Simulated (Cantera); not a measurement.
A perfectly stirred reactor is fed with C2H4 : O2 : N2 : H2 = 1 : 6.25 : 23.5 : 1.5 (molar parts), equivalence ratio 0.60, at 10.0 bar; it is adiabatic with a 425 K inlet, and is followed from long to short residence time, starting on the burning branch (τ in s: 0.073, 0.031, 0.014, 0.0059, 0.0025, 0.0011, 0.00047, 0.0002, 8.8e-05).

Computed with Cantera and GRI-Mech 3.0 (53 species, 325 reactions). GRI-Mech 3.0 was tuned for natural gas; its chemistry of ethylene as a main component is partial and can be far from experiment.

x: mole fraction; the columns are a selection and need not sum to one.

```tsv
τ (s)	T (K)	x C2H4	x O2	x OH	x C2H6	x C2H
0.073	1917	[?]	0.0792	0.000684	<1e-12	8.51e-10
0.031	1916	[?]	0.0792	0.000748	1.14e-12	1.83e-9
0.014	1915	[?]	0.0793	0.000853	3.90e-12	3.55e-9
0.0059	1912	[?]	0.0794	0.00103	1.45e-11	6.81e-9
0.0025	1907	[?]	0.0795	0.00128	5.07e-11	1.23e-8
0.0011	1898	[?]	0.0798	0.00159	1.63e-10	2.04e-8
0.00047	1885	[?]	0.0803	0.00198	5.40e-10	3.27e-8
0.00020	1861	[?]	0.0814	0.00240	1.88e-9	4.92e-8
8.8e-5	1823	[?]	0.0834	0.00273	7.15e-9	6.70e-8
```

Q: Some entries are withheld; supply them.

A: 
- 0.073, x C2H4: 1.27e-6
- 0.031, x C2H4: 2.69e-6
- 0.014, x C2H4: 5.13e-6
- 0.0059, x C2H4: 9.72e-6
- 0.0025, x C2H4: 1.75e-5
- 0.0011, x C2H4: 3.00e-5
- 0.00047, x C2H4: 5.16e-5
- 0.00020, x C2H4: 8.97e-5
- 8.8e-5, x C2H4: 0.000159
